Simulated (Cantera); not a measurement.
Input (Python, Cantera) and output of one run.

```python
import numpy as np
import cantera as ct

gas_names = [...]  # 123 gases of nasa_gas.yaml made of C, H, O, Si
cond_names = """
    C(gr) C6H6(L) C7H8(L) C8H18(L),n-octa H2O(s) H2O(L) Si(cr) Si(L) SiC(b) SiO2(Lqz) SiO2(hqz) SiO2(L)
""".split()


# ... load() reads the species with a 1 bar reference pressure and builds the phases ...
atoms = {
    'TEOS': {'Si': 1, 'C': 8, 'H': 20, 'O': 4},
    'H2O': {'H': 2, 'O': 1},
    'H2': {'H': 2},
}
top_T = {'C(gr)': 4500, 'SiC(b)': 3050}  # K; cautious upper limits of use, not melting points


# ... equilibrate(T, P, feed) seeds the gas with the atoms and calls Mixture.equilibrate('TP', solver="vcs", rtol=1e-11, max_steps=5000) ...
results = []
feed = {'TEOS': 1, 'H2O': 0.31, 'H2': 1.3}  # mol
for P in [5, 17, 59, 210, 710, 2400, 8400, 29000, 100000]:
    for T in [900, 1000, 1100, 1200, 1300, 1400, 1500, 1600, 1700, 1800, 1900, 2000, 2100]:
        mix = equilibrate(T, P, feed)
        results.append((T, P, feed, dict(zip(mix.species_names, mix.species_moles))))

for T, P, feed, n in results:
    print(f"{T:7g} {P:10.4g}  " + (" + ".join(c for c in cond_names if n.get(c, 0) > 1e-12) or "gas only"))
```

It prints:

```
    900          5  C(gr) + SiO2(hqz)
   1000          5  C(gr) + SiO2(hqz)
   1100          5  C(gr) + SiO2(hqz)
   1200          5  C(gr) + SiC(b)
   1300          5  C(gr) + SiC(b)
   1400          5  C(gr) + SiC(b)
   1500          5  C(gr) + SiC(b)
   1600          5  C(gr) + SiC(b)
   1700          5  C(gr) + SiC(b)
   1800          5  C(gr) + SiC(b)
   1900          5  C(gr) + SiC(b)
   2000          5  C(gr)
   2100          5  C(gr)
    900         17  C(gr) + SiO2(hqz)
   1000         17  C(gr) + SiO2(hqz)
   1100         17  C(gr) + SiO2(hqz)
   1200         17  C(gr) + SiC(b)
   1300         17  C(gr) + SiC(b)
   1400         17  C(gr) + SiC(b)
   1500         17  C(gr) + SiC(b)
   1600         17  C(gr) + SiC(b)
   1700         17  C(gr) + SiC(b)
   1800         17  C(gr) + SiC(b)
   1900         17  C(gr) + SiC(b)
   2000         17  C(gr) + SiC(b)
   2100         17  C(gr)
    900         59  C(gr) + SiO2(hqz)
   1000         59  C(gr) + SiO2(hqz)
   1100         59  C(gr) + SiO2(hqz)
   1200         59  C(gr) + SiO2(hqz)
   1300         59  C(gr) + SiC(b)
   1400         59  C(gr) + SiC(b)
   1500         59  C(gr) + SiC(b)
   1600         59  C(gr) + SiC(b)
   1700         59  C(gr) + SiC(b)
   1800         59  C(gr) + SiC(b)
   1900         59  C(gr) + SiC(b)
   2000         59  C(gr) + SiC(b)
   2100         59  C(gr) + SiC(b)
    900        210  C(gr) + SiO2(hqz)
   1000        210  C(gr) + SiO2(hqz)
   1100        210  C(gr) + SiO2(hqz)
   1200        210  C(gr) + SiO2(hqz)
   1300        210  C(gr) + SiC(b) + SiO2(hqz)
   1400        210  C(gr) + SiC(b)
   1500        210  C(gr) + SiC(b)
   1600        210  C(gr) + SiC(b)
   1700        210  C(gr) + SiC(b)
   1800        210  C(gr) + SiC(b)
   1900        210  C(gr) + SiC(b)
   2000        210  C(gr) + SiC(b)
   2100        210  C(gr) + SiC(b)
    900        710  C(gr) + SiO2(hqz)
   1000        710  C(gr) + SiO2(hqz)
   1100        710  C(gr) + SiO2(hqz)
   1200        710  C(gr) + SiO2(hqz)
   1300        710  C(gr) + SiO2(hqz)
   1400        710  C(gr) + SiC(b)
   1500        710  C(gr) + SiC(b)
   1600        710  C(gr) + SiC(b)
   1700        710  C(gr) + SiC(b)
   1800        710  C(gr) + SiC(b)
   1900        710  C(gr) + SiC(b)
   2000        710  C(gr) + SiC(b)
   2100        710  C(gr) + SiC(b)
    900       2400  C(gr) + SiO2(hqz)
   1000       2400  C(gr) + SiO2(hqz)
   1100       2400  C(gr) + SiO2(hqz)
   1200       2400  C(gr) + SiO2(hqz)
   1300       2400  C(gr) + SiO2(hqz)
   1400       2400  C(gr) + SiC(b) + SiO2(hqz)
   1500       2400  C(gr) + SiC(b)
   1600       2400  C(gr) + SiC(b)
   1700       2400  C(gr) + SiC(b)
   1800       2400  C(gr) + SiC(b)
   1900       2400  C(gr) + SiC(b)
   2000       2400  C(gr) + SiC(b)
   2100       2400  C(gr) + SiC(b)
    900       8400  C(gr) + SiO2(hqz)
   1000       8400  C(gr) + SiO2(hqz)
   1100       8400  C(gr) + SiO2(hqz)
   1200       8400  C(gr) + SiO2(hqz)
   1300       8400  C(gr) + SiO2(hqz)
   1400       8400  C(gr) + SiO2(hqz)
   1500       8400  C(gr) + SiC(b) + SiO2(hqz)
   1600       8400  C(gr) + SiC(b)
   1700       8400  C(gr) + SiC(b)
   1800       8400  C(gr) + SiC(b)
   1900       8400  C(gr) + SiC(b)
   2000       8400  C(gr) + SiC(b)
   2100       8400  C(gr) + SiC(b)
    900    2.9e+04  C(gr) + SiO2(hqz)
   1000    2.9e+04  C(gr) + SiO2(hqz)
   1100    2.9e+04  C(gr) + SiO2(hqz)
   1200    2.9e+04  C(gr) + SiO2(hqz)
   1300    2.9e+04  C(gr) + SiO2(hqz)
   1400    2.9e+04  C(gr) + SiO2(hqz)
   1500    2.9e+04  C(gr) + SiO2(hqz)
   1600    2.9e+04  C(gr) + SiC(b)
   1700    2.9e+04  C(gr) + SiC(b)
   1800    2.9e+04  C(gr) + SiC(b)
   1900    2.9e+04  C(gr) + SiC(b)
   2000    2.9e+04  C(gr) + SiC(b)
   2100    2.9e+04  C(gr) + SiC(b)
    900      1e+05  C(gr) + SiO2(hqz)
   1000      1e+05  C(gr) + SiO2(hqz)
   1100      1e+05  C(gr) + SiO2(hqz)
   1200      1e+05  C(gr) + SiO2(hqz)
   1300      1e+05  C(gr) + SiO2(hqz)
   1400      1e+05  C(gr) + SiO2(hqz)
   1500      1e+05  C(gr) + SiO2(hqz)
   1600      1e+05  C(gr) + SiO2(hqz)
   1700      1e+05  C(gr) + SiC(b)
   1800      1e+05  C(gr) + SiC(b)
   1900      1e+05  C(gr) + SiC(b)
   2000      1e+05  C(gr) + SiC(b)
   2100      1e+05  C(gr) + SiC(b)
```

These are equilibrium values from Cantera (NASA tables, ideal gas, pure condensed phases), not measurements of a reactor. The feed counts by its element totals alone. Mutual solubility and eutectic melting of coexisting phases are not modelled. The tables hold silica as quartz up to 1696 K and as liquid above; real silica turns to tridymite and cristobalite and melts near 1996 K. Gases not in the tables: Si(OH)4.
